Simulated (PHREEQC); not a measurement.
## Copper plating or etch bath (model solution)

Solution (20 °C): 0.092 mol CuCl2, 0.017 mol HCl and 4.2e-05 mol FeCl3 per kg of water. Closed to the air; pH follows from the charge balance.

The numbers come from PHREEQC with the ion-association model, phreeqc.dat.

Problem. Give the saturation index SI = log(IAP/K) of Goethite (FeOOH), Fe(OH)3(a) (Fe(OH)3), Hematite (Fe2O3), before anything precipitates. Which could form?

Solution. Goethite +0.65; Fe(OH)3(a) -5.07; Hematite +3.28. Supersaturated: Goethite, Hematite. (pH 1.87.)
